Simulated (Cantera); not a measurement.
Source: NASA polynomial tables (part measured, part estimated), evaluated in Cantera. Values are per mole of reaction as written; species without (g) are pure solids or liquids, kept so even where they would boil at 1 bar.

4 Al + O2(g) ⇌ 2 Al2O(g), with ΔH° = -290.4 kJ and ΔS° = 186.2 J/K at 300 K.

Task: How far is the shortcut ΔG° ≈ ΔH°(300 K) − T·ΔS°(300 K) from the full temperature-dependent value at 1048, 1248, 1448, 1648, 1848 K?

Result: 
| T (K) | shortcut (kJ) | full (kJ) | difference (kJ) | difference in log10 K | condensed phases |
|---|---|---|---|---|---|
| 1048 | -485.5 | -465.5 | -20.1 | 1.00 | Al(l) |
| 1248 | -522.8 | -485.4 | -37.4 | 1.57 | Al(l) |
| 1448 | -560.0 | -504.0 | -56.1 | 2.02 | Al(l) |
| 1648 | -597.2 | -521.4 | -75.8 | 2.40 | Al(l) |
| 1848 | -634.5 | -537.9 | -96.6 | 2.73 | Al(l) |
The shortcut ignores heat capacities and the phase changes listed.
